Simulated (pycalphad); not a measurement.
Computed with pycalphad from the COST 507 light-alloy database (1999), at 1 atm. These are 1990s assessments: newer ones move some temperatures and phases. The system is extrapolated from its subsystems; higher-order compounds may be missing. Phase fractions are per mole of atoms.

Give the equilibrium state of Al-5.45Si-2.66Cu (at.%) at 525 K.

fcc, fraction 0.868, with 0.02 Si, 0.10 Cu at.%; ALCU_THETA, fraction 0.077, with no Si, 33.2 Cu at.%; diamond (Si), fraction 0.054, with >99.99 Si, no Cu at.%.

Give the equilibrium state of Al-5.45Si-2.66Cu (at.%) at 875 K.

liquid, fraction 0.869, with 6.2 Si, 3.0 Cu at.%; fcc, fraction 0.131, with 0.70 Si, 0.31 Cu at.%.

Database names, with the compositions (at.%) that they take in these runs: ALCU_THETA: Al 67 Cu 32. An entry "none" or "no" means that the model of the phase leaves that element out.
